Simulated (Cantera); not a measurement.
## Stirred combustor or abatement burner

A perfectly stirred reactor is fed with 3.24 % C₂H₄, 18.0 % O₂, 67.7 % N₂, 11.0 % H₂O, at 1.01 bar; it is adiabatic with a 700 K inlet, and is followed from long to short residence time, starting on the burning branch (τ in s: 0.17, 0.066, 0.026, 0.01, 0.0042, 0.0017, 0.00066, 0.00026, 0.0001, 4.2e-05, 1.7e-05, 6.6e-06).

Computed with Cantera and GRI-Mech 3.0 (53 species, 325 reactions). GRI-Mech 3.0 was tuned for natural gas; its chemistry of ethylene as a main component is partial and can be far from experiment.

```json
[
 {"τ (s)": "0.17", "T (K)": "1841", "x C₂H₄": "2.76e-6", "x O₂": "0.0827", "x H₂O": "0.174", "x NO₂": "4.11e-8", "x CH₂": "7.95e-9", "x CH₂CO": "1.20e-6", "x H₂O₂": "7.72e-8"},
 {"τ (s)": "0.066", "T (K)": "1837", "x C₂H₄": "5.34e-6", "x O₂": "0.0827", "x H₂O": "0.174", "x NO₂": "2.95e-8", "x CH₂": "1.98e-8", "x CH₂CO": "2.48e-6", "x H₂O₂": "1.03e-7"},
 {"τ (s)": "0.026", "T (K)": "1830", "x C₂H₄": "9.68e-6", "x O₂": "0.0827", "x H₂O": "0.173", "x NO₂": "2.22e-8", "x CH₂": "4.79e-8", "x CH₂CO": "4.86e-6", "x H₂O₂": "1.44e-7"},
 {"τ (s)": "0.010", "T (K)": "1818", "x C₂H₄": "1.73e-5", "x O₂": "0.0829", "x H₂O": "0.172", "x NO₂": "1.58e-8", "x CH₂": "1.17e-7", "x CH₂CO": "9.37e-6", "x H₂O₂": "2.10e-7"},
 {"τ (s)": "0.0042", "T (K)": "1801", "x C₂H₄": "2.93e-5", "x O₂": "0.0832", "x H₂O": "0.171", "x NO₂": "1.09e-8", "x CH₂": "2.60e-7", "x CH₂CO": "1.66e-5", "x H₂O₂": "2.96e-7"},
 {"τ (s)": "0.0017", "T (K)": "1772", "x C₂H₄": "5.14e-5", "x O₂": "0.0840", "x H₂O": "0.170", "x NO₂": "7.40e-9", "x CH₂": "5.81e-7", "x CH₂CO": "2.97e-5", "x H₂O₂": "4.26e-7"},
 {"τ (s)": "0.00066", "T (K)": "1726", "x C₂H₄": "9.82e-5", "x O₂": "0.0856", "x H₂O": "0.168", "x NO₂": "5.24e-9", "x CH₂": "1.29e-6", "x CH₂CO": "5.45e-5", "x H₂O₂": "6.35e-7"},
 {"τ (s)": "0.00026", "T (K)": "1656", "x C₂H₄": "0.000212", "x O₂": "0.0890", "x H₂O": "0.165", "x NO₂": "3.63e-9", "x CH₂": "2.78e-6", "x CH₂CO": "0.000105", "x H₂O₂": "9.86e-7"},
 {"τ (s)": "0.00010", "T (K)": "1538", "x C₂H₄": "0.000693", "x O₂": "0.0977", "x H₂O": "0.162", "x NO₂": "1.89e-9", "x CH₂": "6.43e-6", "x CH₂CO": "0.000268", "x H₂O₂": "1.77e-6"},
 {"τ (s)": "4.2e-5", "T (K)": "700", "x C₂H₄": "0.0324", "x O₂": "0.180", "x H₂O": "0.110", "x NO₂": "<1e-12", "x CH₂": "<1e-12", "x CH₂CO": "<1e-12", "x H₂O₂": "<1e-12"},
 {"τ (s)": "1.7e-5", "T (K)": "700", "x C₂H₄": "0.0324", "x O₂": "0.180", "x H₂O": "0.110", "x NO₂": "<1e-12", "x CH₂": "<1e-12", "x CH₂CO": "<1e-12", "x H₂O₂": "<1e-12"},
 {"τ (s)": "6.6e-6", "T (K)": "700", "x C₂H₄": "0.0324", "x O₂": "0.180", "x H₂O": "0.110", "x NO₂": "<1e-12", "x CH₂": "<1e-12", "x CH₂CO": "<1e-12", "x H₂O₂": "<1e-12"}
]
```
x: mole fraction; the columns are a selection and need not sum to one.
